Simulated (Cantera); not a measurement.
Input (Python, Cantera):

```python
import numpy as np
import cantera as ct

gas = ct.Solution("gri30.yaml")
gas.TPX = 400, 150000, {'C2H4': 1, 'O2': 1.76, 'N2': 6.64}
inlet = ct.Reservoir(gas, clone=True)
gas.equilibrate("HP")  # start burning
reactor = ct.IdealGasConstPressureReactor(gas, energy="on", clone=False)
exhaust = ct.Reservoir(gas, clone=True)
tau = [0.23, 0.072, 0.023, 0.0072, 0.0023, 0.00072, 0.00023, 7.2e-05, 2.3e-05][0]
for a, b in ((inlet, reactor), (reactor, exhaust)):
    ct.MassFlowController(a, b, mdot=lambda t: reactor.mass / tau)
net = ct.ReactorNet([reactor])
show = ['C2H4', 'O2', 'H2O', 'HCO', 'NO', 'HCN', 'C2H6']

rows = []
print(f"{'tau/s':>10s}{'T/K':>9s}" + "".join(f"{s:>11s}" for s in show))
for tau in [0.23, 0.072, 0.023, 0.0072, 0.0023, 0.00072, 0.00023, 7.2e-05, 2.3e-05]:
    net.initial_time = 0.0
    net.advance(30 * tau)
    before = gas.X
    net.advance(40 * tau)
    drift = np.max(np.abs(gas.X - before) / (gas.X + 1e-9))
    rows.append([gas.T, *gas[show].X, drift])
    print(f"{tau:10.3e}{gas.T:9.1f}" + "".join(f"{x:11.3e}" for x in gas[show].X))
```

Result:

```
     tau/s      T/K       C2H4         O2        H2O        HCO         NO        HCN       C2H6
 2.300e-01   2133.0  1.882e-06  2.255e-05  1.049e-01  9.765e-08  1.146e-04  1.125e-05  6.645e-10
 7.200e-02   2130.0  4.849e-06  5.555e-05  1.051e-01  1.481e-07  1.592e-04  3.061e-05  2.855e-09
 2.300e-02   2125.3  1.174e-05  1.302e-04  1.054e-01  2.649e-07  1.943e-04  7.218e-05  9.482e-09
 7.200e-03   2117.6  2.792e-05  3.009e-04  1.058e-01  5.628e-07  2.131e-04  1.516e-04  2.560e-08
 2.300e-03   2105.9  6.657e-05  6.900e-04  1.065e-01  1.302e-06  2.116e-04  2.707e-04  6.215e-08
 7.200e-04   2087.0  1.728e-04  1.676e-03  1.079e-01  3.233e-06  1.849e-04  3.781e-04  1.634e-07
 2.300e-04   2050.3  4.875e-04  4.249e-03  1.096e-01  8.399e-06  1.324e-04  3.451e-04  4.883e-07
 7.200e-05   1947.9  1.828e-03  1.280e-02  1.093e-01  2.558e-05  5.736e-05  1.586e-04  2.582e-06
 2.300e-05    400.0  1.064e-01  1.872e-01  2.044e-16  4.849e-29  5.883e-21  1.253e-19  1.679e-18
```

Computed with Cantera and GRI-Mech 3.0 (53 species, 325 reactions). GRI-Mech 3.0 was tuned for natural gas; its chemistry of ethylene as a main component is partial and can be far from experiment.
